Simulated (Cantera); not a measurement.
## Adiabatic ignition

An adiabatic, constant-volume homogeneous reactor starts with 4.62 % C2H4, 20.1 % O2, 75.3 % N2, at 1025 K and 12.0 bar.

Model: GRI-Mech 3.0 (53 species, 325 reactions), integrated in Cantera. GRI-Mech 3.0 was tuned for natural gas; its chemistry of ethylene as a main component is partial and can be far from experiment. The pressure lies above the range GRI-Mech 3.0 was tuned for (to about 10 atm).

```
t (s)     T (K)  P (bar)  x C2H4    x O2     x H2O     x HO2     x CH4
--------  -----  -------  ------  ------  --------  --------  --------
1.00e-6    1025     12.0  0.0462   0.201    <1e-12    <1e-12    <1e-12
2.85e-6    1025     12.0  0.0462   0.201    <1e-12    <1e-12    <1e-12
8.11e-6    1025     12.0  0.0462   0.201    <1e-12    <1e-12    <1e-12
2.31e-5    1025     12.0  0.0462   0.201    <1e-12    <1e-12    <1e-12
6.58e-5    1025     12.0  0.0462   0.201    <1e-12    <1e-12    <1e-12
0.000187   1025     12.0  0.0462   0.201    <1e-12    <1e-12    <1e-12
0.000534   1025     12.0  0.0462   0.201    <1e-12  2.16e-12    <1e-12
0.00152    1025     12.0  0.0462   0.201  2.85e-12  8.80e-12  1.39e-12
0.00433    1025     12.0  0.0462   0.201  1.16e-11  3.53e-11  5.78e-12
0.0123     1025     12.0  0.0462   0.201  7.55e-11  2.24e-10  3.76e-11
0.0351     1025     12.0  0.0462   0.201   4.98e-9   1.39e-8   2.40e-9
0.100      2792     33.0  <1e-12  0.0547    0.0854   2.28e-5    <1e-12
```
x: mole fraction; the columns are a selection and need not sum to one.

- time of steepest temperature rise = 44.7 ms
- temperature at 0.100 s = 2792 K
- equilibrium temperature = 2792 K
- x(C2H4) at 0.100 s = <1e-12 (gas-phase equilibrium <1e-12)
- x(O2) at 0.100 s = 0.0547 (gas-phase equilibrium 0.0547)
- x(H2O) at 0.100 s = 0.0854 (gas-phase equilibrium 0.0854)
